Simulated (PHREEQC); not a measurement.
Part of a PHREEQC output (ion-association model, wateq4f.dat) (species under 1e-09 mol/kgw left out):

```
Initial solution 1.

-----------------------------Solution composition------------------------------

	Elements           Molality       Moles

	Ca                3.000e-03   3.000e-03
	Cl                6.000e-03   6.000e-03
	F                 2.300e-02   2.300e-02
	Mn(2)             8.400e-05   8.400e-05
	S(6)              8.400e-05   8.400e-05

----------------------------Description of solution----------------------------

                                       pH  =   2.409      Charge balance
                                       pe  =   4.000
                        Activity of water  =   0.999
                 Ionic strength (mol/kgw)  =   1.348e-02
                       Mass of water (kg)  =   1.000e+00
                 Total alkalinity (eq/kg)  =  -2.300e-02
                       Temperature (°C)  =  10.00
                  Electrical balance (eq)  =  -2.211e-12
 Percent error, 100*(Cat-|An|)/(Cat+|An|)  =  -0.00
                               Iterations  =   7
                                  Total H  = 1.110354e+02
                                  Total O  = 5.550655e+01

----------------------------Distribution of species----------------------------

                                               Log       Log       Log    mole V
   Species          Molality    Activity  Molality  Activity     Gamma  cm³/mol

   H+              4.304e-03   3.897e-03    -2.366    -2.409    -0.043      0.00
   H2O             5.551e+01   9.994e-01     1.744    -0.000     0.000     18.02
Ca            3.000e-03
   Ca+2            2.942e-03   1.890e-03    -2.531    -2.724    -0.192     (0)
   CaF+            4.579e-05   4.102e-05    -4.339    -4.387    -0.048     (0)
   CaSO4           1.229e-05   1.232e-05    -4.911    -4.909     0.001     (0)
   CaHSO4+         2.693e-07   2.402e-07    -6.570    -6.619    -0.050     (0)
Cl            6.000e-03
   Cl-             5.999e-03   5.336e-03    -2.222    -2.273    -0.051     (0)
   MnCl+           1.276e-06   1.141e-06    -5.894    -5.943    -0.049     (0)
   MnCl2           2.649e-09   2.658e-09    -8.577    -8.575     0.001     (0)
F             2.300e-02
   HF              1.616e-02   1.621e-02    -1.791    -1.790     0.001     (0)
   F-              4.051e-03   3.602e-03    -2.392    -2.443    -0.051     (0)
   H2F2            1.151e-03   1.155e-03    -2.939    -2.937     0.001     (0)
   HF2-            2.179e-04   1.937e-04    -3.662    -3.713    -0.051     (0)
   CaF+            4.579e-05   4.102e-05    -4.339    -4.387    -0.048     (0)
   MnF+            1.463e-06   1.308e-06    -5.835    -5.883    -0.049     (0)
Mn(2)         8.400e-05
   Mn+2            8.100e-05   5.249e-05    -4.092    -4.280    -0.188     (0)
   MnF+            1.463e-06   1.308e-06    -5.835    -5.883    -0.049     (0)
   MnCl+           1.276e-06   1.141e-06    -5.894    -5.943    -0.049     (0)
   MnSO4           2.608e-07   2.616e-07    -6.584    -6.582     0.001     (0)
   MnCl2           2.649e-09   2.658e-09    -8.577    -8.575     0.001     (0)
S(6)          8.400e-05
   SO4-2           5.934e-05   3.788e-05    -4.227    -4.422    -0.195     (0)
   CaSO4           1.229e-05   1.232e-05    -4.911    -4.909     0.001     (0)
   HSO4-           1.184e-05   1.057e-05    -4.926    -4.976    -0.049     (0)
   CaHSO4+         2.693e-07   2.402e-07    -6.570    -6.619    -0.050     (0)
   MnSO4           2.608e-07   2.616e-07    -6.584    -6.582     0.001     (0)

------------------------------Saturation indices-------------------------------

  Phase               SI** log IAP   log K(283 K,   1 atm)

  Birnessite      -30.24     13.36   43.60  MnO2
  Fluorite          3.19     -7.61  -10.80  CaF2
  Gypsum           -2.55     -7.15   -4.59  CaSO4:2H2O
  H2(g)           -12.82    -15.90   -3.08  H2
  H2O(g)           -1.92     -0.00    1.92  H2O
  Hausmannite     -50.50     14.43   64.94  Mn3O4
  Manganite       -18.39      6.95   25.34  MnOOH
  MnCl2:4H2O      -10.86     -8.83    2.04  MnCl2:4H2O
  MnSO4           -11.97     -8.70    3.27  MnSO4
  Nsutite         -29.21     13.36   42.56  MnO2
  O2(g)           -62.91    -65.68   -2.77  O2
  Portlandite     -21.91      2.09   24.00  Ca(OH)2
  Pyrochroite     -14.66      0.54   15.20  Mn(OH)2
  Pyrolusite      -30.55     13.36   43.91  MnO2

**For a gas, SI = log10(fugacity). Fugacity = pressure * phi / 1 atm.
  For ideal gases, phi = 1.
```

**Question.** What share of the Ca does its main species hold, and what mean charge does dissolved Ca carry?

**Answer.** Ca+2 holds 98 % of the Ca; over all its species the charge per Ca is 1.98.

This is a speciation only: nothing precipitates in the calculation. The solution is supersaturated, for example in Fluorite, so a real one may precipitate; this is no full list. wateq4f.dat counts part of the HF as a dimer, H2F2, which phreeqc.dat doesn't know; its constant is uncertain. Constants without temperature data keep their 25 °C values here. Rows of some solids may be left out of the saturation table. The pe isn't typed and stays at its default of 4, so the indices of metals, sulfur and redox gases mean little. Solids whose constants lack an enthalpy keep their 25 °C log K in the table.
